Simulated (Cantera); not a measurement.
Source: NASA polynomial tables (part measured, part estimated), evaluated in Cantera. Values are per mole of reaction as written; species without (g) are pure solids or liquids, kept so even where they would boil at 1 bar.

3 FeCl2(g) → 2 FeCl3 + Fe

| T (K) | ΔH° (kJ) | ΔS° (J/K) | ΔG° (kJ) | log10 K | condensed phases |
|---|---|---|---|---|---|
| 398 | [?] | [?] | [?] | [?] | FeCl3(s), Fe(α) |
| 548 | -358.4 | -545.2 | -59.7 | 5.69 | FeCl3(s), Fe(α) |
| 698 | -255.4 | -368.7 | 2.0 | -0.15 | FeCl3(l), Fe(α) |
| 848 | -237.5 | -345.5 | 55.5 | -3.42 | FeCl3(l), Fe(α) |
| 998 | [?] | [?] | [?] | [?] | FeCl3(l), Fe(α) |

Q: Complete the blanks.

A: 
- 398, ΔH° (kJ): -370.5
- 398, ΔS° (J/K): -570.7
- 398, ΔG° (kJ): -143.4
- 398, log10 K: 18.82
- 998, ΔH° (kJ): -218.5
- 998, ΔS° (J/K): -325.0
- 998, ΔG° (kJ): 105.8
- 998, log10 K: -5.54
